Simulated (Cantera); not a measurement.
Cantera with NASA thermochemical tables; ideal gases at 1 bar, condensed phases pure. Values are per mole of reaction as written; species without (g) are pure solids or liquids, kept so even where they would boil at 1 bar.

9 B + 3 NF3(g) + 5 O3(g) ⇌ 3 NO2(g) + 3 B3O3F3(g)

```json
[
 {"T (K)": "300", "ΔH° (kJ)": "-7306.7", "ΔS° (J/K)": "-282.1", "ΔG° (kJ)": "-7222.1", "log10 K": "1257.46", "condensed phases": "B(s)"},
 {"T (K)": "2200", "ΔH° (kJ)": "?", "ΔS° (J/K)": "?", "ΔG° (kJ)": "?", "log10 K": "?", "condensed phases": "B(s)"},
 {"T (K)": "2300", "ΔH° (kJ)": "?", "ΔS° (J/K)": "?", "ΔG° (kJ)": "?", "log10 K": "?", "condensed phases": "B(s)"},
 {"T (K)": "2400", "ΔH° (kJ)": "-7857.1", "ΔS° (J/K)": "-543.7", "ΔG° (kJ)": "-6552.3", "log10 K": "142.60", "condensed phases": "B(l)"},
 {"T (K)": "2500", "ΔH° (kJ)": "-7872.2", "ΔS° (J/K)": "-549.9", "ΔG° (kJ)": "-6497.6", "log10 K": "135.76", "condensed phases": "B(l)"},
 {"T (K)": "2600", "ΔH° (kJ)": "-7888.4", "ΔS° (J/K)": "-556.2", "ΔG° (kJ)": "-6442.3", "log10 K": "129.42", "condensed phases": "B(l)"},
 {"T (K)": "2700", "ΔH° (kJ)": "-7905.6", "ΔS° (J/K)": "-562.7", "ΔG° (kJ)": "-6386.3", "log10 K": "123.55", "condensed phases": "B(l)"},
 {"T (K)": "2800", "ΔH° (kJ)": "-7923.8", "ΔS° (J/K)": "-569.3", "ΔG° (kJ)": "-6329.7", "log10 K": "118.08", "condensed phases": "B(l)"}
]
```

Complete the blanks.


- 2200, ΔH° (kJ): -7379.9
- 2200, ΔS° (J/K): -340.4
- 2200, ΔG° (kJ): -6631.0
- 2200, log10 K: 157.44
- 2300, ΔH° (kJ): -7391.6
- 2300, ΔS° (J/K): -345.6
- 2300, ΔG° (kJ): -6596.7
- 2300, log10 K: 149.81
